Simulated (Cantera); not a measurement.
Mixture: C2H4 : O2 : N2 : H2 = 1 : 3.61 : 15.5 : 1.8 (molar parts), equivalence ratio 1.1, at 3.85 atm, adiabatic and at constant pressure. Ignition delay is the time to a rise of 400 K.

Detailed kinetics in Cantera: GRI-Mech 3.0 (53 species, 325 reactions). GRI-Mech 3.0 was tuned for natural gas; its chemistry of ethylene as a main component is partial and can be far from experiment. Where the delays flatten at high temperature, the 400 K rule measures the pace of heat release, not the induction time.

### Question
Predict: delay at 1225 K; delay at 1425 K; delay at 1625 K; delay at 1825 K; delay at 2025 K; apparent activation energy between 1925 and 2125 K.

### Answer
| Quantity | Value |
|---|---|
| delay at 1225 K | 71.2 µs |
| delay at 1425 K | 8.21 µs |
| delay at 1625 K | 3.63 µs |
| delay at 1825 K | 2.17 µs |
| delay at 2025 K | 1.46 µs |
| apparent activation energy between 1925 and 2125 K | 62 kJ/mol |
